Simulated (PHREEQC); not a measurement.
TMAH is added in steps, without added water, to 1 kg of water holding 0.0025 mol/kgw HF, 0.026 mol/kgw NaF, 0.0014 mol/kgw (NH4)2SiF6 and 3e-05 mol/kgw H3PO4, at 25 °C. Oxygen alone is held at its pressure in air (log pO2 = -0.68). The system is closed to CO2. Only these solids could form: SiO2(a).

Base run: PHREEQC, ion-association model, wateq4f.dat. Each further column changes one thing. The table gives H2PO4- (mol/kgw).

| TMAH added (mol) | base | all activity coefficients set to 1 | Debye-Hückel limiting law | metal-ligand complexes left out | Davies equation for every ion |
|---|---|---|---|---|---|
| 0 | 2.97e-5 | 2.97e-5 | 2.97e-5 | 2.97e-5 | 2.97e-5 |
| 0.002437 | 2.97e-5 | 2.98e-5 | 2.97e-5 | 2.97e-5 | 2.97e-5 |
| 0.004063 | 2.95e-5 | 2.97e-5 | 2.95e-5 | 2.95e-5 | 2.95e-5 |
| 0.0065 | 2.92e-5 | 2.94e-5 | [?] | 2.92e-5 | 2.92e-5 |
| 0.008937 | 4.52e-7 | 7.08e-7 | 3.92e-7 | 4.63e-7 | 4.47e-7 |
| 0.01056 | 7.43e-8 | 1.14e-7 | 6.45e-8 | 7.60e-8 | 7.34e-8 |
| 0.013 | 3.83e-9 | 5.49e-9 | 3.33e-9 | 3.91e-9 | 3.75e-9 |
| 0.01544 | 8.49e-10 | 1.31e-9 | 7.06e-10 | 8.64e-10 | 8.26e-10 |
| 0.01706 | 5.01e-10 | 8.17e-10 | [?] | 5.09e-10 | 4.86e-10 |
| 0.0195 | 2.84e-10 | 4.97e-10 | 2.21e-10 | 2.88e-10 | 2.74e-10 |
| 0.02194 | 1.85e-10 | 3.44e-10 | 1.39e-10 | 1.87e-10 | 1.78e-10 |
| 0.02356 | 1.45e-10 | 2.80e-10 | 1.07e-10 | 1.46e-10 | 1.39e-10 |
| 0.026 | 1.06e-10 | [?] | 7.55e-11 | 1.07e-10 | 1.01e-10 |

Some entries are withheld; supply them.


- 0.0065, Debye-Hückel limiting law: 2.91e-5
- 0.01706, Debye-Hückel limiting law: 4.05e-10
- 0.026, all activity coefficients set to 1: 2.15e-10

(CH3)4N+ isn't in the database: it is added as a free cation with an ion size of 4 Å. H3PO4, which wateq4f.dat lacks, is added to it with the constant of phreeqc.dat. SiF6-2 is the database's only silicon fluoride.
